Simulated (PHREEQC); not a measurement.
PHREEQC input (ion-association model, wateq4f.dat):

```
SOLUTION 1
  temp 25
  units mol/kgw
  pH 7 charge
  S(-2) 0.098
  Na 0.196
  F 4.7e-05
  Li 4.7e-05
  S(6) 0.024
  K 0.024
END
```

Output (species under 1e-08 mol/kgw left out):

```
Initial solution 1.

-----------------------------Solution composition------------------------------

	Elements           Molality       Moles

	F                 4.700e-05   4.700e-05
	K                 2.400e-02   2.400e-02
	Li                4.700e-05   4.700e-05
	Na                1.960e-01   1.960e-01
	S(-2)             9.800e-02   9.800e-02
	S(6)              2.400e-02   2.400e-02

----------------------------Description of solution----------------------------

                                       pH  =  12.360      Charge balance
                                       pe  =   4.000
                        Activity of water  =   0.994
                 Ionic strength (mol/kgw)  =   2.738e-01
                       Mass of water (kg)  =   1.000e+00
                 Total alkalinity (eq/kg)  =   1.720e-01
                       Temperature (°C)  =  25.00
                  Electrical balance (eq)  =  -5.393e-13
 Percent error, 100*(Cat-|An|)/(Cat+|An|)  =  -0.00
                               Iterations  =   8
                                  Total H  = 1.111033e+02
                                  Total O  = 5.563564e+01

---------------------------------Redox couples---------------------------------

	Redox couple             pe  Eh (volts)

	S(-2)/S(6)          -9.8040     -0.5800

----------------------------Distribution of species----------------------------

                                               Log       Log       Log    mole V
   Species          Molality    Activity  Molality  Activity     Gamma  cm³/mol

   OH-             3.342e-02   2.277e-02    -1.476    -1.643    -0.167     (0)
   H2O             5.551e+01   9.937e-01     1.744    -0.003     0.000     18.07
F             4.700e-05
   F-              4.471e-05   3.046e-05    -4.350    -4.516    -0.167     (0)
   NaF             2.294e-06   2.443e-06    -5.639    -5.612     0.027     (0)
K             2.400e-02
   K+              2.325e-02   1.599e-02    -1.634    -1.796    -0.163     (0)
   KSO4-           7.475e-04   5.435e-04    -3.126    -3.265    -0.138     (0)
Li            4.700e-05
   Li+             4.600e-05   3.399e-05    -4.337    -4.469    -0.131     (0)
   LiSO4-          9.988e-07   7.177e-07    -6.001    -6.144    -0.144     (0)
Na            1.960e-01
   Na+             1.914e-01   1.394e-01    -0.718    -0.856    -0.138     (0)
   NaSO4-          4.647e-03   3.379e-03    -2.333    -2.471    -0.138     (0)
   NaF             2.294e-06   2.443e-06    -5.639    -5.612     0.027     (0)
S(-2)         9.800e-02
   HS-             5.742e-02   3.913e-02    -1.241    -1.408    -0.167     (0)
   S-2             4.058e-02   1.082e-02    -1.392    -1.966    -0.574     (0)
   H2S             1.403e-07   1.494e-07    -6.853    -6.826     0.027     (0)
S(6)          2.400e-02
   SO4-2           1.860e-02   4.837e-03    -1.730    -2.315    -0.585     (0)
   NaSO4-          4.647e-03   3.379e-03    -2.333    -2.471    -0.138     (0)
   KSO4-           7.475e-04   5.435e-04    -3.126    -3.265    -0.138     (0)
   LiSO4-          9.988e-07   7.177e-07    -6.001    -6.144    -0.144     (0)

------------------------------Saturation indices-------------------------------

  Phase               SI** log IAP   log K(298 K,   1 atm)

  H2(g)           -32.72    -35.87   -3.15  H2
  H2O(g)           -1.51     -0.00    1.51  H2O
  H2S(g)           -5.83     -6.83   -1.00  H2S
  Mirabilite       -2.94     -4.05   -1.11  Na2SO4:10H2O
  O2(g)           -17.75    -20.65   -2.89  O2
  Sulfur           21.06      6.03  -15.03  S
  Thenardite       -3.85     -4.03   -0.18  Na2SO4

**For a gas, SI = log10(fugacity). Fugacity = pressure * phi / 1 atm.
  For ideal gases, phi = 1.
```

This is a speciation only: nothing precipitates in the calculation. Complexes and solids missing from the database can't appear. With this much S-2 the pH rests on the database's HS-/S-2 constant; if that pK is higher, the solution is more alkaline. The database's pK near 12.9 for HS-/S-2 is now thought far too low, so its S-2 is overstated. The polysulfide entries of wateq4f.dat were taken out for this run. Rows of some solids may be left out of the saturation table. The pe isn't typed and stays at its default of 4, so the indices of metals, sulfur and redox gases mean little.
